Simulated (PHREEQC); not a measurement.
PHREEQC input (ion-association model, phreeqc.dat):

```
SOLUTION 1
  temp 25
  units mol/kgw
  pH 7 charge
  C(4) 0.054
  K 0.165
  Si 0.00039
  P 0.057
END
```

Output:

```
Initial solution 1.

-----------------------------Solution composition------------------------------

	Elements           Molality       Moles

	C(4)              5.400e-02   5.400e-02
	K                 1.650e-01   1.650e-01
	P                 5.700e-02   5.700e-02
	Si                3.900e-04   3.900e-04

----------------------------Description of solution----------------------------

                                       pH  =   8.036      Charge balance
                                       pe  =   4.000
    Specific Conductance (µS/cm,  25°C)  = 14410
                        Density (g/cm³)  =   1.00865
                               Volume (L)  =   1.00654
                        Activity of water  =   0.995
                 Ionic strength (mol/kgw)  =   2.111e-01
                       Mass of water (kg)  =   1.000e+00
                 Total alkalinity (eq/kg)  =   1.080e-01
                       Total CO2 (mol/kg)  =   5.400e-02
                       Temperature (°C)  =  25.00
                  Electrical balance (eq)  =  -2.724e-10
 Percent error, 100*(Cat-|An|)/(Cat+|An|)  =  -0.00
                               Iterations  =   7
                                  Total H  = 1.111264e+02
                                  Total O  = 5.589700e+01

----------------------------Distribution of species----------------------------

                                               Log       Log       Log    mole V
   Species          Molality    Activity  Molality  Activity     Gamma  cm³/mol

   OH-             1.557e-06   1.094e-06    -5.808    -5.961    -0.153     -3.47
   H+              1.158e-08   9.212e-09    -7.936    -8.036    -0.099      0.00
   H2O             5.551e+01   9.954e-01     1.744    -0.002     0.000     18.07
C(4)          5.400e-02
   HCO3-           5.257e-02   3.905e-02    -1.279    -1.408    -0.129     25.57
   CO2             7.741e-04   8.126e-04    -3.111    -3.090     0.021     34.43
   CO3-2           6.529e-04   1.988e-04    -3.185    -3.702    -0.516     -3.56
   (CO2)2          1.155e-08   1.212e-08    -7.938    -7.916     0.021     68.87
H(0)          1.145e-27
   H2              5.723e-28   6.008e-28   -27.242   -27.221     0.021     28.61
K             1.650e-01
   K+              1.607e-01   1.137e-01    -0.794    -0.944    -0.150      9.35
   KHPO4-          4.339e-03   3.223e-03    -2.363    -2.492    -0.129     38.75
O(0)          2.180e-38
   O2              1.090e-38   1.144e-38   -37.963   -37.942     0.021     30.40
P             5.700e-02
   HPO4-2          4.974e-02   1.454e-02    -1.303    -1.837    -0.534      8.32
   KHPO4-          4.339e-03   3.223e-03    -2.363    -2.492    -0.129     38.75
   H2PO4-          2.904e-03   2.157e-03    -2.537    -2.666    -0.129     33.85
   PO4-3           1.470e-05   7.115e-07    -4.833    -6.148    -1.315    -19.82
   H3PO4           2.787e-09   2.926e-09    -8.555    -8.534     0.021     47.41
Si            3.900e-04
   H4SiO4          3.810e-04   4.000e-04    -3.419    -3.398     0.021     52.08
   H3SiO4-         8.963e-06   6.403e-06    -5.048    -5.194    -0.146     28.38
   H2SiO4-2        1.553e-10   4.728e-11    -9.809   -10.325    -0.516     (0)

------------------------------Saturation indices-------------------------------

  Phase               SI** log IAP   log K(298 K,   1 atm)

  Chalcedony        0.16     -3.39   -3.55  SiO2
  CO2(g)           -1.62     -3.09   -1.47  CO2
  H2(g)           -24.12    -27.22   -3.10  H2
  H2O(g)           -1.50     -0.00    1.50  H2O
  O2(g)           -35.05    -37.94   -2.89  O2
  Quartz            0.59     -3.39   -3.98  SiO2
  SiO2(a)          -0.68     -3.39   -2.71  SiO2

**For a gas, SI = log10(fugacity). Fugacity = pressure * phi / 1 atm.
  For ideal gases, phi = 1.
```

Precipitation was switched off in this run. Saturation is exceeded, for instance for Quartz (slow to form), Chalcedony (slow to form); the values hold only as long as no solid forms. Rows of some solids may be left out of the saturation table. The pe isn't typed and stays at its default of 4, so the indices of metals, sulfur and redox gases mean little.
